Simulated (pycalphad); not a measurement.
CALPHAD calculation (pycalphad, COST 507 light-alloy database (1999)), 1 atm. The data set is of 1999 and partly superseded. Amounts are mole fractions of atoms.

Q: Give the equilibrium state of Al-9.27N (at.%) at 525 K.

A: FCC_A1, fraction 0.815, with <0.01 N at.%; ALN, fraction 0.185, with 50.0 N at.%.

Q: Give the equilibrium state of Al-9.27N (at.%) at 1075 K.

A: 
```
T = 1075.00 K, P = 101325 Pa, N = 1 mol of atoms
G = -73021 J/mol, H = 827 J/mol, S = 68.70 J/(mol K)  (SER reference)
chemical potentials (J/mol): Al -48287, N -315100
phase             fraction      x(Al)       x(N)
LIQUID              0.8152     0.9996   0.000359
ALN                 0.1848     0.5000     0.5000
```

Database names, with the compositions (at.%) that they take in these runs: ALN: Al 50 N 50. FCC_A1 is fcc.
